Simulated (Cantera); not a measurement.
A perfectly stirred reactor is fed with C₂H₄ : O₂ : N₂ = 0.0044 : 0.0082 : 1 (molar parts), equivalence ratio 1.6, at 101000 Pa; it is held at 1400 K, and followed from long to short residence time.

Detailed kinetics in Cantera: GRI-Mech 3.0 (53 species, 325 reactions). GRI-Mech 3.0 was tuned for natural gas; its chemistry of ethylene as a main component is partial and can be far from experiment.

One state of this run: x C₂H₄ = 9.24e-5; x O₂ = 0.000420; x CO = 0.00512; x CH₄ = 9.02e-5; x HCN = 2.20e-5; x CH₃ = 1.42e-5. x: mole fraction; the columns are a selection and need not sum to one.

Question: Which value of τ (s) does it belong to?
A. 0.033
B. 0.0061
C. 0.014
D. 0.078

Answer: D, 0.078
